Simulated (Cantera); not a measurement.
A Cantera script and what it prints.

```python
import numpy as np
import cantera as ct

gas_names = """
    H HNO HNO2 HNO3 HO2 H2 H2O H2O2 N NH NH2 NH3 NH2OH NO NO2 NO3 N2 N2H2 N2H4 N2O O OH O2 O3 Si SiH
    SiH2 SiH3 SiH4 SiN SiO SiO2 Si2 Si2N Si3
""".split()
cond_names = """
    H2O(s) H2O(L) Si(cr) Si(L) SiO2(Lqz) SiO2(hqz) SiO2(L) Si2N2O(s) Si3N4(a)
""".split()


# ... load() reads the species with a 1 bar reference pressure and builds the phases ...
atoms = {
    'Si': {'Si': 1},
    'H2O': {'H': 2, 'O': 1},
    'N2': {'N': 2},
    'O2': {'O': 2},
}
top_T = {'Si2N2O(s)': 2100, 'Si3N4(a)': 2400}  # K; cautious upper limits of use, not melting points


# ... equilibrate(T, P, feed) seeds the gas with the atoms and calls Mixture.equilibrate('TP', solver="vcs", rtol=1e-11, max_steps=5000) ...
results = []
P = 50  # Pa
for T in [923, 1023, 1123, 1223, 1323, 1423, 1523, 1623, 1723, 1823, 1923, 2023, 2123, 2223]:
    for m in [0.0011, 0.0018, 0.003, 0.005, 0.0083, 0.014, 0.023, 0.039, 0.066, 0.11, 0.18, 0.31, 0.52]:
        feed = {'Si': 1, 'H2O': m, 'N2': 11, 'O2': 0.058}  # mol
        mix = equilibrate(T, P, feed)
        results.append((T, P, feed, dict(zip(mix.species_names, mix.species_moles))))

for T, P, feed, n in results:
    print(f"{T:7g} {feed['H2O']:10.4g}  " + (" + ".join(c for c in cond_names if n.get(c, 0) > 1e-12) or "gas only"))
```

Result:

```
    923     0.0011  Si2N2O(s) + Si3N4(a)
    923     0.0018  Si2N2O(s) + Si3N4(a)
    923      0.003  Si2N2O(s) + Si3N4(a)
    923      0.005  Si2N2O(s) + Si3N4(a)
    923     0.0083  Si2N2O(s) + Si3N4(a)
    923      0.014  Si2N2O(s) + Si3N4(a)
    923      0.023  Si2N2O(s) + Si3N4(a)
    923      0.039  Si2N2O(s) + Si3N4(a)
    923      0.066  Si2N2O(s) + Si3N4(a)
    923       0.11  Si2N2O(s) + Si3N4(a)
    923       0.18  Si2N2O(s) + Si3N4(a)
    923       0.31  Si2N2O(s) + Si3N4(a)
    923       0.52  SiO2(hqz) + Si2N2O(s)
   1023     0.0011  Si2N2O(s) + Si3N4(a)
   1023     0.0018  Si2N2O(s) + Si3N4(a)
   1023      0.003  Si2N2O(s) + Si3N4(a)
   1023      0.005  Si2N2O(s) + Si3N4(a)
   1023     0.0083  Si2N2O(s) + Si3N4(a)
   1023      0.014  Si2N2O(s) + Si3N4(a)
   1023      0.023  Si2N2O(s) + Si3N4(a)
   1023      0.039  Si2N2O(s) + Si3N4(a)
   1023      0.066  Si2N2O(s) + Si3N4(a)
   1023       0.11  Si2N2O(s) + Si3N4(a)
   1023       0.18  Si2N2O(s) + Si3N4(a)
   1023       0.31  Si2N2O(s) + Si3N4(a)
   1023       0.52  SiO2(hqz) + Si2N2O(s)
   1123     0.0011  Si2N2O(s) + Si3N4(a)
   1123     0.0018  Si2N2O(s) + Si3N4(a)
   1123      0.003  Si2N2O(s) + Si3N4(a)
   1123      0.005  Si2N2O(s) + Si3N4(a)
   1123     0.0083  Si2N2O(s) + Si3N4(a)
   1123      0.014  Si2N2O(s) + Si3N4(a)
   1123      0.023  Si2N2O(s) + Si3N4(a)
   1123      0.039  Si2N2O(s) + Si3N4(a)
   1123      0.066  Si2N2O(s) + Si3N4(a)
   1123       0.11  Si2N2O(s) + Si3N4(a)
   1123       0.18  Si2N2O(s) + Si3N4(a)
   1123       0.31  Si2N2O(s) + Si3N4(a)
   1123       0.52  SiO2(hqz) + Si2N2O(s)
   1223     0.0011  Si2N2O(s) + Si3N4(a)
   1223     0.0018  Si2N2O(s) + Si3N4(a)
   1223      0.003  Si2N2O(s) + Si3N4(a)
   1223      0.005  Si2N2O(s) + Si3N4(a)
   1223     0.0083  Si2N2O(s) + Si3N4(a)
   1223      0.014  Si2N2O(s) + Si3N4(a)
   1223      0.023  Si2N2O(s) + Si3N4(a)
   1223      0.039  Si2N2O(s) + Si3N4(a)
   1223      0.066  Si2N2O(s) + Si3N4(a)
   1223       0.11  Si2N2O(s) + Si3N4(a)
   1223       0.18  Si2N2O(s) + Si3N4(a)
   1223       0.31  Si2N2O(s) + Si3N4(a)
   1223       0.52  SiO2(hqz) + Si2N2O(s)
   1323     0.0011  Si2N2O(s) + Si3N4(a)
   1323     0.0018  Si2N2O(s) + Si3N4(a)
   1323      0.003  Si2N2O(s) + Si3N4(a)
   1323      0.005  Si2N2O(s) + Si3N4(a)
   1323     0.0083  Si2N2O(s) + Si3N4(a)
   1323      0.014  Si2N2O(s) + Si3N4(a)
   1323      0.023  Si2N2O(s) + Si3N4(a)
   1323      0.039  Si2N2O(s) + Si3N4(a)
   1323      0.066  Si2N2O(s) + Si3N4(a)
   1323       0.11  Si2N2O(s) + Si3N4(a)
   1323       0.18  Si2N2O(s) + Si3N4(a)
   1323       0.31  Si2N2O(s) + Si3N4(a)
   1323       0.52  SiO2(hqz) + Si2N2O(s)
   1423     0.0011  Si2N2O(s) + Si3N4(a)
   1423     0.0018  Si2N2O(s) + Si3N4(a)
   1423      0.003  Si2N2O(s) + Si3N4(a)
   1423      0.005  Si2N2O(s) + Si3N4(a)
   1423     0.0083  Si2N2O(s) + Si3N4(a)
   1423      0.014  Si2N2O(s) + Si3N4(a)
   1423      0.023  Si2N2O(s) + Si3N4(a)
   1423      0.039  Si2N2O(s) + Si3N4(a)
   1423      0.066  Si2N2O(s) + Si3N4(a)
   1423       0.11  Si2N2O(s) + Si3N4(a)
   1423       0.18  Si2N2O(s) + Si3N4(a)
   1423       0.31  Si2N2O(s) + Si3N4(a)
   1423       0.52  SiO2(hqz) + Si2N2O(s)
   1523     0.0011  Si2N2O(s) + Si3N4(a)
   1523     0.0018  Si2N2O(s) + Si3N4(a)
   1523      0.003  Si2N2O(s) + Si3N4(a)
   1523      0.005  Si2N2O(s) + Si3N4(a)
   1523     0.0083  Si2N2O(s) + Si3N4(a)
   1523      0.014  Si2N2O(s) + Si3N4(a)
   1523      0.023  Si2N2O(s) + Si3N4(a)
   1523      0.039  Si2N2O(s) + Si3N4(a)
   1523      0.066  Si2N2O(s) + Si3N4(a)
   1523       0.11  Si2N2O(s) + Si3N4(a)
   1523       0.18  Si2N2O(s) + Si3N4(a)
   1523       0.31  Si2N2O(s) + Si3N4(a)
   1523       0.52  Si2N2O(s)
   1623     0.0011  Si3N4(a)
   1623     0.0018  Si3N4(a)
   1623      0.003  Si3N4(a)
   1623      0.005  Si3N4(a)
   1623     0.0083  Si3N4(a)
   1623      0.014  Si3N4(a)
   1623      0.023  Si3N4(a)
   1623      0.039  Si3N4(a)
   1623      0.066  Si3N4(a)
   1623       0.11  Si3N4(a)
   1623       0.18  Si2N2O(s) + Si3N4(a)
   1623       0.31  Si2N2O(s) + Si3N4(a)
   1623       0.52  Si2N2O(s) + Si3N4(a)
   1723     0.0011  Si(L)
   1723     0.0018  Si(L)
   1723      0.003  Si(L)
   1723      0.005  Si(L)
   1723     0.0083  Si(L)
   1723      0.014  Si(L)
   1723      0.023  Si(L)
   1723      0.039  Si(L)
   1723      0.066  Si(L)
   1723       0.11  Si(L)
   1723       0.18  Si(L)
   1723       0.31  Si(L)
   1723       0.52  Si(L)
   1823     0.0011  Si(L)
   1823     0.0018  Si(L)
   1823      0.003  Si(L)
   1823      0.005  Si(L)
   1823     0.0083  Si(L)
   1823      0.014  Si(L)
   1823      0.023  Si(L)
   1823      0.039  Si(L)
   1823      0.066  Si(L)
   1823       0.11  Si(L)
   1823       0.18  Si(L)
   1823       0.31  Si(L)
   1823       0.52  Si(L)
   1923     0.0011  Si(L)
   1923     0.0018  Si(L)
   1923      0.003  Si(L)
   1923      0.005  Si(L)
   1923     0.0083  Si(L)
   1923      0.014  Si(L)
   1923      0.023  Si(L)
   1923      0.039  Si(L)
   1923      0.066  Si(L)
   1923       0.11  Si(L)
   1923       0.18  Si(L)
   1923       0.31  Si(L)
   1923       0.52  gas only
   2023     0.0011  gas only
   2023     0.0018  gas only
   2023      0.003  gas only
   2023      0.005  gas only
   2023     0.0083  gas only
   2023      0.014  gas only
   2023      0.023  gas only
   2023      0.039  gas only
   2023      0.066  gas only
   2023       0.11  gas only
   2023       0.18  gas only
   2023       0.31  gas only
   2023       0.52  gas only
   2123     0.0011  gas only
   2123     0.0018  gas only
   2123      0.003  gas only
   2123      0.005  gas only
   2123     0.0083  gas only
   2123      0.014  gas only
   2123      0.023  gas only
   2123      0.039  gas only
   2123      0.066  gas only
   2123       0.11  gas only
   2123       0.18  gas only
   2123       0.31  gas only
   2123       0.52  gas only
   2223     0.0011  gas only
   2223     0.0018  gas only
   2223      0.003  gas only
   2223      0.005  gas only
   2223     0.0083  gas only
   2223      0.014  gas only
   2223      0.023  gas only
   2223      0.039  gas only
   2223      0.066  gas only
   2223       0.11  gas only
   2223       0.18  gas only
   2223       0.31  gas only
   2223       0.52  gas only
```

These are equilibrium values from Cantera (NASA tables, ideal gas, pure condensed phases), not measurements of a reactor. N2 is the only nitrogen source here; it is nearly inert below about 1500 K, so the nitride shown seldom forms there in practice. Mutual solubility and eutectic melting of coexisting phases are not modelled. The tables hold silica as quartz up to 1696 K and as liquid above; real silica turns to tridymite and cristobalite and melts near 1996 K.
